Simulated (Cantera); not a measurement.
Cantera run:

```python
import numpy as np
import cantera as ct

gas_names = [...]  # 148 gases of nasa_gas.yaml made of Al, C, H, N, O
cond_names = """
    AL(cr) AL(L) ALN(s) AL2O3(a) AL2O3(L) C(gr) C6H6(L) C7H8(L) C8H18(L),n-octa H2O(s) H2O(L)
""".split()


# ... load() reads the species with a 1 bar reference pressure and builds the phases ...
atoms = {
    'Al(CH3)3': {'AL': 1, 'C': 3, 'H': 9},
    'O2': {'O': 2},
    'N2': {'N': 2},
}
top_T = {'ALN(s)': 2750, 'C(gr)': 4500}  # K; cautious upper limits of use, not melting points


# ... equilibrate(T, P, feed) seeds the gas with the atoms and calls Mixture.equilibrate('TP', solver="vcs", rtol=1e-11, max_steps=5000) ...
results = []
P = 470  # Pa
for T in [1325, 1425, 1525, 1625, 1725, 1825, 1925, 2025, 2125]:
    for m in [1.5, 1.8, 2.2, 2.6, 3.1, 3.7, 4.4, 5.3, 6.3, 7.5]:
        feed = {'Al(CH3)3': 1, 'O2': m, 'N2': 130}  # mol
        mix = equilibrate(T, P, feed)
        results.append((T, P, feed, dict(zip(mix.species_names, mix.species_moles))))

for T, P, feed, n in results:
    print(f"{T:7g} {feed['O2']:10.4g}  " + (" + ".join(c for c in cond_names if n.get(c, 0) > 1e-12) or "gas only"))
```

It prints:

```
   1325        1.5  ALN(s) + AL2O3(a)
   1325        1.8  ALN(s) + AL2O3(a)
   1325        2.2  ALN(s) + AL2O3(a)
   1325        2.6  AL2O3(a)
   1325        3.1  AL2O3(a)
   1325        3.7  AL2O3(a)
   1325        4.4  AL2O3(a)
   1325        5.3  AL2O3(a)
   1325        6.3  AL2O3(a)
   1325        7.5  AL2O3(a)
   1425        1.5  ALN(s) + AL2O3(a)
   1425        1.8  ALN(s) + AL2O3(a)
   1425        2.2  ALN(s) + AL2O3(a)
   1425        2.6  AL2O3(a)
   1425        3.1  AL2O3(a)
   1425        3.7  AL2O3(a)
   1425        4.4  AL2O3(a)
   1425        5.3  AL2O3(a)
   1425        6.3  AL2O3(a)
   1425        7.5  AL2O3(a)
   1525        1.5  ALN(s) + AL2O3(a)
   1525        1.8  ALN(s) + AL2O3(a)
   1525        2.2  ALN(s) + AL2O3(a)
   1525        2.6  AL2O3(a)
   1525        3.1  AL2O3(a)
   1525        3.7  AL2O3(a)
   1525        4.4  AL2O3(a)
   1525        5.3  AL2O3(a)
   1525        6.3  AL2O3(a)
   1525        7.5  AL2O3(a)
   1625        1.5  ALN(s) + AL2O3(a)
   1625        1.8  ALN(s) + AL2O3(a)
   1625        2.2  ALN(s) + AL2O3(a)
   1625        2.6  AL2O3(a)
   1625        3.1  AL2O3(a)
   1625        3.7  AL2O3(a)
   1625        4.4  AL2O3(a)
   1625        5.3  AL2O3(a)
   1625        6.3  AL2O3(a)
   1625        7.5  AL2O3(a)
   1725        1.5  ALN(s)
   1725        1.8  ALN(s) + AL2O3(a)
   1725        2.2  ALN(s) + AL2O3(a)
   1725        2.6  AL2O3(a)
   1725        3.1  AL2O3(a)
   1725        3.7  AL2O3(a)
   1725        4.4  AL2O3(a)
   1725        5.3  AL2O3(a)
   1725        6.3  AL2O3(a)
   1725        7.5  AL2O3(a)
   1825        1.5  ALN(s)
   1825        1.8  ALN(s) + AL2O3(a)
   1825        2.2  AL2O3(a)
   1825        2.6  AL2O3(a)
   1825        3.1  AL2O3(a)
   1825        3.7  AL2O3(a)
   1825        4.4  AL2O3(a)
   1825        5.3  AL2O3(a)
   1825        6.3  AL2O3(a)
   1825        7.5  AL2O3(a)
   1925        1.5  gas only
   1925        1.8  AL2O3(a)
   1925        2.2  AL2O3(a)
   1925        2.6  AL2O3(a)
   1925        3.1  AL2O3(a)
   1925        3.7  AL2O3(a)
   1925        4.4  AL2O3(a)
   1925        5.3  AL2O3(a)
   1925        6.3  AL2O3(a)
   1925        7.5  AL2O3(a)
   2025        1.5  gas only
   2025        1.8  AL2O3(a)
   2025        2.2  AL2O3(a)
   2025        2.6  AL2O3(a)
   2025        3.1  AL2O3(a)
   2025        3.7  AL2O3(a)
   2025        4.4  AL2O3(a)
   2025        5.3  AL2O3(a)
   2025        6.3  AL2O3(a)
   2025        7.5  AL2O3(a)
   2125        1.5  gas only
   2125        1.8  AL2O3(a)
   2125        2.2  AL2O3(a)
   2125        2.6  AL2O3(a)
   2125        3.1  AL2O3(a)
   2125        3.7  AL2O3(a)
   2125        4.4  AL2O3(a)
   2125        5.3  AL2O3(a)
   2125        6.3  AL2O3(a)
   2125        7.5  AL2O3(a)
```

Equilibrium computed with Cantera from the NASA thermochemical tables; the gas is ideal and each condensed phase is pure. The feed counts by its element totals alone. Mutual solubility and eutectic melting of coexisting phases are not modelled. Condensed phases not in the tables: aluminium oxynitride.
